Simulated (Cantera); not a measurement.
A Cantera script and its output.

```python
import numpy as np
import cantera as ct

gas = ct.Solution("gri30.yaml")
gas.TP = 300, 100000
flame = ct.CounterflowDiffusionFlame(gas, width=0.02)
flame.fuel_inlet.X, flame.fuel_inlet.T = {'C2H6': 1, 'N2': 0.71}, 350
flame.oxidizer_inlet.X, flame.oxidizer_inlet.T = {'O2': 0.25, 'N2': 0.75}, 750
flame.set_refine_criteria(ratio=3, slope=0.12, curve=0.24, prune=0.03)
show = ['OH', 'H', 'NO', 'CO', 'C2H2']

rows = []
print(f"{'mdot':>8s}{'a_max':>10s}{'a_mean':>10s}{'Tmax/K':>9s}" + "".join(f"{s:>11s}" for s in show) + "   (peak mole fractions)")
for i, mdot in enumerate([0.25, 0.37, 0.55, 0.81, 1.2, 1.8, 2.6, 3.9, 5.7]):  # kg/m2/s on the oxidiser side
    flame.oxidizer_inlet.mdot, flame.fuel_inlet.mdot = mdot, 1.4 * mdot
    flame.solve(loglevel=0, auto=(i == 0))
    if flame.T.max() < max(350, 750) + 100:
        print(f"{mdot:8.3g}  no burning solution found from the previous one")
        break
    dT = np.abs(np.gradient(flame.T, flame.grid))
    rows.append([flame.strain_rate("max"), flame.strain_rate("mean"), flame.T.max(),
                 *(flame.X[gas.species_index(s)].max() for s in show), max(dT[0], dT[-1]) / dT.max()])
    print(f"{mdot:8.3g}{rows[-1][0]:10.1f}{rows[-1][1]:10.1f}{rows[-1][2]:9.1f}" + "".join(f"{x:11.3e}" for x in rows[-1][3:-1]))
```

It prints:

```
    mdot     a_max    a_mean   Tmax/K         OH          H         NO         CO       C2H2   (peak mole fractions)
    0.25     248.6      44.3   2289.4  1.237e-02  5.960e-03  5.134e-04  8.699e-02  4.349e-02
    0.37     357.0      65.6   2260.2  1.245e-02  6.417e-03  4.590e-04  8.579e-02  4.188e-02
    0.55     515.0      97.5   2232.5  1.240e-02  6.866e-03  4.108e-04  8.449e-02  4.008e-02
    0.81     736.1     143.5   2207.5  1.229e-02  7.299e-03  3.674e-04  8.335e-02  3.823e-02
     1.2    1058.1     212.6   2183.8  1.213e-02  7.727e-03  3.241e-04  8.236e-02  3.630e-02
     1.8    1538.5     319.0   2158.2  1.187e-02  8.112e-03  2.766e-04  8.154e-02  3.397e-02
     2.6    2157.9     460.7   2130.6  1.145e-02  8.348e-03  2.295e-04  8.099e-02  3.137e-02
     3.9    3130.5     691.1   2096.1  1.082e-02  8.455e-03  1.755e-04  8.089e-02  2.795e-02
     5.7    4434.1    1010.0   2057.7  1.003e-02  8.324e-03  1.253e-04  8.138e-02  2.412e-02
```

Model: GRI-Mech 3.0 (53 species, 325 reactions), integrated in Cantera. GRI-Mech 3.0 has no aromatics or soot, which form on the fuel side of real flames. The maximum strain rate includes the flame's own expansion and is several times the mean.
